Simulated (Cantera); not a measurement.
Feed: 1 mol Ti(NMe₂)₄, 1.5 mol NH₃, at 1698.15 K and 13300 Pa.

Cantera equilibrium calculation (NASA polynomials, part measured and part estimated; ideal gas, pure solids and liquids). Candidate condensed phases: C, C₆H₆, C₇H₈, C₈H₁₈, Ti, TiC, TiN; 93 gas species. The feed counts by its element totals alone. TiC: taken at fixed stoichiometry. Equilibrium is a limit: real reactors are often held back by kinetics, nucleation or transport.

Base state: H₂ 0.837, N₂ 0.161, HCN 0.00133, H 0.000363, CH₄ 0.000103, C₂H₂ (acetylene) 6.04e-5, HNC 3.96e-5 (mole fractions); condensed: C(graphite) + TiC(s).

What changes in the equilibrium state with this change: temperature from 1698.15 K to 2223.15 K?


| species | before | after |
|---|---|---|
| H₂ | 0.837 | 0.815 |
| N₂ | 0.161 | 0.154 |
| H | 0.000363 | 0.0159 |
| HCN | 0.00133 | 0.0115 |
| C₂H₂ (acetylene) | 6.04e-5 | 0.00237 |
| HNC | 3.96e-5 | 0.000941 |
| CH₄ | 0.000103 | 2.22e-5 |
| C(graphite), mol | 6.97 | 6.70 |
| TiC(s), mol | 1.00 | 1.000 |

What changes in the equilibrium state with this change: 0.11 mol H₂O added?


```tsv
species	before	after
H₂	0.837	0.833
N₂	0.161	0.159
CO	0	0.00639
CH₄	0.000103	0.000102
HNC	3.96e-5	3.93e-5
HCN	0.00133	0.00132
C₂H₂ (acetylene)	6.04e-5	6.01e-5
H	0.000363	0.000362
C(graphite), mol	6.97	6.86
TiC(s), mol	1.00	1.00
```
Further candidate phases: H₂O, TiO, TiO₂, Ti₂O₃, Ti₃O₅, Ti₄O₇.
